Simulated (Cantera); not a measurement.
TiN + O2 + N2 (nitride etching)

Charge: 1 mol TiN, 0.26 mol O2, 3 mol N2, at 10000 Pa.

Cantera equilibrium calculation (NASA polynomials, part measured and part estimated; ideal gas, pure solids and liquids). Candidate condensed phases: Ti, TiN, TiO, TiO2, Ti2O3, Ti3O5, Ti4O7; 12 gas species. Mutual solubility and eutectic melting of coexisting phases are not modelled. TiN: taken at fixed stoichiometry. Rates play no part.

```csv
T (K),x N2,x TiO,x TiO2,x NO,x Ti,n TiN(s),n Ti3O5(s),n Ti2O3(s)
1650,1.00,8.41e-10,2.93e-10,2.57e-10,1.68e-12,0.688,0.104,0
1675,1.00,1.71e-9,5.49e-10,3.85e-10,3.98e-12,0.688,0.104,0
1700,1.00,3.41e-9,1.01e-9,5.72e-10,9.19e-12,0.688,0.104,0
1725,1.00,6.65e-9,1.81e-9,8.38e-10,2.07e-11,0.688,0.104,0
1750,1.00,1.27e-8,3.21e-9,1.22e-9,4.56e-11,0.688,0.104,0
1775,1.00,2.38e-8,5.52e-9,1.73e-9,9.81e-11,0.653,0,0.173
1800,1.00,4.34e-8,9.29e-9,2.44e-9,2.07e-10,0.653,0,0.173
1825,1.00,7.80e-8,1.54e-8,3.40e-9,4.26e-10,0.653,0,0.173
1850,1.00,1.38e-7,2.52e-8,4.70e-9,8.61e-10,0.653,0,0.173
1875,1.00,2.40e-7,4.06e-8,6.44e-9,1.71e-9,0.653,0,0.173
1900,1.00,4.11e-7,6.45e-8,8.75e-9,3.32e-9,0.653,0,0.173
```
x: gas mole fraction; n: condensed amount in mol.

From 1650 K to 1750 K the condensed part is TiN(s) + Ti3O5(s). From 1775 K to 1900 K the condensed part is TiN(s) + Ti2O3(s).
